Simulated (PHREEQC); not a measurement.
PHREEQC input (ion-association model, phreeqc.dat):

```
SOLUTION 1
  temp 50
  units mmol/kgw
  pH 7 charge
  Cl 78
  N(-3) 39
  F 0.2
  Na 0.2
  K 39
END
```

Output (species under 1e-08 mol/kgw left out):

```
Initial solution 1.

-----------------------------Solution composition------------------------------

	Elements           Molality       Moles

	Cl                7.800e-02   7.800e-02
	F                 2.000e-04   2.000e-04
	K                 3.900e-02   3.900e-02
	N(-3)             3.900e-02   3.900e-02
	Na                2.000e-04   2.000e-04

----------------------------Description of solution----------------------------

                                       pH  =   5.136      Charge balance
                                       pe  =   4.000
    Specific Conductance (µS/cm,  50°C)  = 16085
                        Density (g/cm³)  =   0.99048
                               Volume (L)  =   1.01467
                        Activity of water  =   0.997
                 Ionic strength (mol/kgw)  =   7.820e-02
                       Mass of water (kg)  =   1.000e+00
                 Total alkalinity (eq/kg)  =   2.700e-14
                       Temperature (°C)  =  50.00
                  Electrical balance (eq)  =   3.368e-14
 Percent error, 100*(Cat-|An|)/(Cat+|An|)  =   0.00
                               Iterations  =   7
                                  Total H  = 1.111684e+02
                                  Total O  = 5.550622e+01

----------------------------Distribution of species----------------------------

                                               Log       Log       Log    mole V
   Species          Molality    Activity  Molality  Activity     Gamma  cm³/mol

   H+              8.823e-06   7.315e-06    -5.054    -5.136    -0.081      0.00
   H2O             5.551e+01   9.973e-01     1.744    -0.001     0.000     18.23
Cl            7.800e-02
   Cl-             7.800e-02   6.049e-02    -1.108    -1.218    -0.110     18.52
F             2.000e-04
   F-              1.974e-04   1.522e-04    -3.705    -3.818    -0.113     -1.22
   HF              2.629e-06   2.676e-06    -5.580    -5.572     0.008     13.33
   NaF             1.361e-08   1.385e-08    -7.866    -7.858     0.008      7.96
K             3.900e-02
   K+              3.900e-02   3.016e-02    -1.409    -1.521    -0.112      9.82
N(-3)         3.900e-02
   NH4+            3.899e-02   2.949e-02    -1.409    -1.530    -0.121     18.51
   NH3             1.144e-05   1.165e-05    -4.941    -4.934     0.008     24.87
Na            2.000e-04
   Na+             2.000e-04   1.581e-04    -3.699    -3.801    -0.102     -0.20
   NaF             1.361e-08   1.385e-08    -7.866    -7.858     0.008      7.96

------------------------------Saturation indices-------------------------------

  Phase               SI** log IAP   log K(323 K,   1 atm)

  H2(g)           -18.38    -21.52   -3.14  H2
  H2O(g)           -0.92     -0.00    0.92  H2O
  Halite           -6.61     -5.02    1.59  NaCl
  NH3(g)           -6.26     -4.93    1.32  NH3
  O2(g)           -38.87    -41.90   -3.03  O2
  Sylvite          -3.75     -2.74    1.02  KCl

**For a gas, SI = log10(fugacity). Fugacity = pressure * phi / 1 atm.
  For ideal gases, phi = 1.
```

No solid was allowed to form. Species that the database lacks are ignored. Constants without temperature data keep their 25 °C values here. Rows of some solids may be left out of the saturation table. The pe isn't typed and stays at its default of 4, so the indices of metals, sulfur and redox gases mean little. Solids whose constants lack an enthalpy keep their 25 °C log K in the table.
